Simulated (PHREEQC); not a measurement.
Part of a PHREEQC output (ion-association model, phreeqc.dat) (species under 1e-09 mol/kgw left out):

```
Initial solution 1.

-----------------------------Solution composition------------------------------

	Elements           Molality       Moles

	F                 1.273e-01   1.273e-01
	K                 1.700e-04   1.700e-04
	N(-3)             4.200e-02   4.200e-02
	Si                2.100e-02   2.100e-02

----------------------------Description of solution----------------------------

                                       pH  =   3.076      Charge balance
                                       pe  =   4.000
    Specific Conductance (µS/cm,  20°C)  = 2744
                        Density (g/cm³)  =   1.00032
                               Volume (L)  =   1.00348
                        Activity of water  =   0.999
                 Ionic strength (mol/kgw)  =   6.373e-02
                       Mass of water (kg)  =   1.000e+00
                 Total alkalinity (eq/kg)  =  -8.510e-02
                       Temperature (°C)  =  20.00
                  Electrical balance (eq)  =   4.044e-13
 Percent error, 100*(Cat-|An|)/(Cat+|An|)  =   0.00
                               Iterations  =  15
                                  Total H  = 1.111850e+02
                                  Total O  = 5.550794e+01

----------------------------Distribution of species----------------------------

                                               Log       Log       Log    mole V
   Species          Molality    Activity  Molality  Activity     Gamma  cm³/mol

   H+              9.936e-04   8.395e-04    -3.003    -3.076    -0.073      0.00
   H2O             5.551e+01   9.988e-01     1.744    -0.001     0.000     18.05
F             1.273e-01
   SiF6-2          2.057e-02   8.952e-03    -1.687    -2.048    -0.361     43.02
   F-              2.013e-03   1.603e-03    -2.696    -2.795    -0.099     -1.19
   HF              1.819e-03   1.846e-03    -2.740    -2.734     0.006     12.26
   HF2-            1.346e-05   1.089e-05    -4.871    -4.963    -0.092     22.01
K             1.700e-04
   K+              1.700e-04   1.356e-04    -3.770    -3.868    -0.098      9.01
N(-3)         4.200e-02
   NH4+            4.200e-02   3.292e-02    -1.377    -1.483    -0.106     17.96
   NH3             1.537e-08   1.560e-08    -7.813    -7.807     0.006     24.19
Si            2.100e-02
   SiF6-2          2.057e-02   8.952e-03    -1.687    -2.048    -0.361     43.02
   H4SiO4          4.315e-04   4.379e-04    -3.365    -3.359     0.006     52.53

------------------------------Saturation indices-------------------------------

  Phase               SI** log IAP   log K(293 K,   1 atm)

  Chalcedony        0.25     -3.36   -3.61  SiO2
  H2(g)           -14.19    -17.28   -3.09  H2
  H2O(g)           -1.63     -0.00    1.63  H2O
  NH3(g)           -9.71     -7.81    1.90  NH3
  O2(g)           -56.61    -59.46   -2.85  O2
  Quartz            0.70     -3.36   -4.06  SiO2
  SiO2(a)          -0.60     -3.36   -2.75  SiO2

**For a gas, SI = log10(fugacity). Fugacity = pressure * phi / 1 atm.
  For ideal gases, phi = 1.
```

What share of the Si does its main species hold, and what mean charge does dissolved Si carry?

SiF6-2 holds 98 % of the Si; over all its species the charge per Si is -1.96.

This is a speciation only: nothing precipitates in the calculation. Saturation is exceeded, for instance for Quartz (slow to form), Chalcedony (slow to form); the values hold only as long as no solid forms. SiF6-2 is the database's only silicon fluoride. Rows of some solids may be left out of the saturation table. The pe isn't typed and stays at its default of 4, so the indices of metals, sulfur and redox gases mean little. The printed conductance leaves out ions that have no diffusion coefficient in the database.
